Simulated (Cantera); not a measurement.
**Premixed flame**

A freely propagating, adiabatic, planar premixed flame of C₂H₆ : O₂ : N₂ = 1 : 2.92 : 9.04 (molar parts), equivalence ratio 1.2, unburnt at 525 K and 7500 Torr; mixture-averaged transport, grid criteria slope 0.08 and curve 0.16, no radiation.

Detailed kinetics in Cantera: GRI-Mech 3.0 (53 species, 325 reactions). Burning velocities carry a grid error of a few per cent, more on coarse grids.

| z (mm) | T (K) | u (m/s) | x C₂H₆ | x O₂ | x H₂O | x CH₂ | x CH₃ | x CH₄ |
|---|---|---|---|---|---|---|---|---|
| -0.112 | 525 | 0.833 | 0.0770 | 0.225 | 7.68e-5 | <1e-8 | <1e-8 | 1.69e-6 |
| -0.0748 | 528 | 0.840 | 0.0768 | 0.224 | 0.000631 | <1e-8 | <1e-8 | 1.57e-5 |
| -0.0561 | 540 | 0.862 | 0.0763 | 0.222 | 0.00272 | <1e-8 | <1e-8 | 7.50e-5 |
| -0.0374 | 626 | 1.01 | 0.0734 | 0.212 | 0.0146 | <1e-8 | 7.79e-8 | 0.000471 |
| -0.0187 | 1112 | 1.86 | 0.0496 | 0.160 | 0.0674 | 2.47e-8 | 0.000127 | 0.00271 |
| -0.00935 | 1587 | 2.73 | 0.0190 | 0.107 | 0.113 | 6.39e-6 | 0.00179 | 0.00479 |
| 0 | 2019 | 3.55 | 0.00102 | 0.0529 | 0.153 | 9.32e-5 | 0.00247 | 0.00345 |
| 0.00935 | 2237 | 3.93 | 3.99e-6 | 0.0227 | 0.172 | 7.04e-5 | 0.000590 | 0.000666 |
| 0.0187 | 2319 | 4.06 | 1.34e-8 | 0.0109 | 0.178 | 1.25e-5 | 7.95e-5 | 7.16e-5 |
| 0.0374 | 2390 | 4.16 | <1e-8 | 0.00466 | 0.180 | 1.72e-7 | 1.11e-6 | 8.72e-7 |
| 0.0748 | 2455 | 4.25 | <1e-8 | 0.00227 | 0.183 | <1e-8 | <1e-8 | <1e-8 |
| 0.150 | 2501 | 4.32 | <1e-8 | 0.00106 | 0.187 | <1e-8 | <1e-8 | <1e-8 |
| 0.299 | 2526 | 4.36 | <1e-8 | 0.000508 | 0.189 | <1e-8 | <1e-8 | <1e-8 |
x: mole fraction of selected species; z is measured from the peak of heat release.

```yaml
laminar_burning_velocity: 83.1 cm/s
thermal_thickness: 0.0374 mm
peak x(CH₂): 0.000109
peak x(CH₃): 0.00295
peak x(CH₄): 0.00500
grid_points: 158
```
